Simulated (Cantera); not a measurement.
An adiabatic, constant-volume homogeneous reactor starts with C2H4 : O2 : N2 = 1 : 3.45 : 13 (molar parts), at 1598 K and 48000 Pa. Integrator tolerance rtol = 1e-08.

Computed with Cantera and GRI-Mech 3.0 (53 species, 325 reactions). GRI-Mech 3.0 was tuned for natural gas; its chemistry of ethylene as a main component is partial and can be far from experiment.

**Question.** What does this change do: pressure from 48000 Pa to 29000 Pa?

**Answer.** 
```tsv
quantity	before	after
time of steepest temperature rise	46.7 µs	76.2 µs
temperature at 10.0 s	2892 K	2844 K
equilibrium temperature	2892 K	2844 K
x(C2H4) at 10.0 s	<1e-12 (gas-phase equilibrium <1e-12)	<1e-12 (gas-phase equilibrium <1e-12)
x(O2) at 10.0 s	0.0399 (gas-phase equilibrium 0.0399)	0.0408 (gas-phase equilibrium 0.0408)
x(C2H) at 10.0 s	<1e-12 (gas-phase equilibrium <1e-12)	<1e-12 (gas-phase equilibrium <1e-12)
x(NO) at 10.0 s	0.0171 (gas-phase equilibrium 0.0171)	0.0162 (gas-phase equilibrium 0.0162)
x(HCN) at 10.0 s	1.64e-9 (gas-phase equilibrium 1.64e-9)	1.10e-9 (gas-phase equilibrium 1.10e-9)
x(CH2) at 10.0 s	<1e-12 (gas-phase equilibrium <1e-12)	<1e-12 (gas-phase equilibrium <1e-12)
```

**Question.** What does this change do: 0.38 parts H2 added?

**Answer.** 
```json
[
 {"quantity": "time of steepest temperature rise", "before": "46.7 µs", "after": "36.1 µs"},
 {"quantity": "temperature at 10.0 s", "before": "2892 K", "after": "2911 K"},
 {"quantity": "equilibrium temperature", "before": "2892 K", "after": "2911 K"},
 {"quantity": "x(C2H4) at 10.0 s", "before": "<1e-12 (gas-phase equilibrium <1e-12)", "after": "<1e-12 (gas-phase equilibrium <1e-12)"},
 {"quantity": "x(O2) at 10.0 s", "before": "0.0399 (gas-phase equilibrium 0.0399)", "after": "0.0339 (gas-phase equilibrium 0.0339)"},
 {"quantity": "x(C2H) at 10.0 s", "before": "<1e-12 (gas-phase equilibrium <1e-12)", "after": "<1e-12 (gas-phase equilibrium <1e-12)"},
 {"quantity": "x(NO) at 10.0 s", "before": "0.0171 (gas-phase equilibrium 0.0171)", "after": "0.0160 (gas-phase equilibrium 0.0160)"},
 {"quantity": "x(HCN) at 10.0 s", "before": "1.64e-9 (gas-phase equilibrium 1.64e-9)", "after": "2.30e-9 (gas-phase equilibrium 2.30e-9)"},
 {"quantity": "x(CH2) at 10.0 s", "before": "<1e-12 (gas-phase equilibrium <1e-12)", "after": "<1e-12 (gas-phase equilibrium <1e-12)"}
]
```
